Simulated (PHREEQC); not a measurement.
PHREEQC input (ion-association model, phreeqc.dat):

```
SOLUTION 1
  temp 25
  units mol/kgw
  pH 7 charge
  F 0.0088
END
```

Output (species under 1e-08 mol/kgw left out):

```
Initial solution 1.

-----------------------------Solution composition------------------------------

	Elements           Molality       Moles

	F                 8.800e-03   8.800e-03

----------------------------Description of solution----------------------------

                                       pH  =   2.674      Charge balance
                                       pe  =   4.000
    Specific Conductance (µS/cm,  25°C)  = 864
                        Density (g/cm³)  =   0.99714
                               Volume (L)  =   1.00305
                        Activity of water  =   1.000
                 Ionic strength (mol/kgw)  =   2.222e-03
                       Mass of water (kg)  =   1.000e+00
                 Total alkalinity (eq/kg)  =  -8.800e-03
                       Temperature (°C)  =  25.00
                  Electrical balance (eq)  =  -4.400e-14
 Percent error, 100*(Cat-|An|)/(Cat+|An|)  =  -0.00
                               Iterations  =   7
                                  Total H  = 1.110212e+02
                                  Total O  = 5.550622e+01

----------------------------Distribution of species----------------------------

                                               Log       Log       Log    mole V
   Species          Molality    Activity  Molality  Activity     Gamma  cm³/mol

   H+              2.222e-03   2.116e-03    -2.653    -2.674    -0.021      0.00
   H2O             5.551e+01   9.998e-01     1.744    -0.000     0.000     18.07
F             8.800e-03
   HF              6.524e-03   6.527e-03    -2.185    -2.185     0.000     12.50
   F-              2.167e-03   2.057e-03    -2.664    -2.687    -0.023     -1.30
   HF2-            5.426e-05   5.151e-05    -4.266    -4.288    -0.023     22.08

------------------------------Saturation indices-------------------------------

  Phase               SI** log IAP   log K(298 K,   1 atm)

  H2(g)           -13.40    -16.50   -3.10  H2
  H2O(g)           -1.50     -0.00    1.50  H2O
  O2(g)           -56.49    -59.38   -2.89  O2

**For a gas, SI = log10(fugacity). Fugacity = pressure * phi / 1 atm.
  For ideal gases, phi = 1.
```

This is a speciation only: nothing precipitates in the calculation. Species that the database lacks are ignored. Rows of some solids may be left out of the saturation table. The pe isn't typed and stays at its default of 4, so the indices of metals, sulfur and redox gases mean little.
